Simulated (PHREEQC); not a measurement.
Solution (25 °C and 300 atm): 19 mmol/kgw NaOH, 0.13 mmol/kgw K2SiO3 and 1 mmol/kgw (CH3)4NCl. Closed to the air; pH follows from the charge balance.

Computed with PHREEQC (ion-association model, phreeqc.dat).

Q: Give the saturation index SI = log(IAP/K) of Quartz (SiO2), Chalcedony (SiO2), before anything precipitates. Which could form?

A: Quartz -2.47; Chalcedony -2.90. All of them are undersaturated. (pH 12.10.)

Under pressure, the constants of complexes without a molar volume in the database are unreliable. (CH3)4N+ isn't in the database: it is added as a free cation with an ion size of 4 Å.

A positive SI says that a solid can form, not how fast.
